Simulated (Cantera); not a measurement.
Source: NASA polynomial tables (part measured, part estimated), evaluated in Cantera. Values are per mole of reaction as written; species without (g) are pure solids or liquids, kept so even where they would boil at 1 bar. VO: taken at fixed stoichiometry.

Task: Between 775 and 875 K, where is each reaction favourable under standard conditions?
- 2 OH(g) + 2 VO → H2(g) + 2 VO2(g)

Result: 
- 2 OH(g) + 2 VO → H2(g) + 2 VO2(g): ΔG° is 161 kJ at 775 K and 143 kJ at 875 K; it stays positive (K < 1). ΔH° is 300 kJ and ΔS° 179 J/K at 875 K.
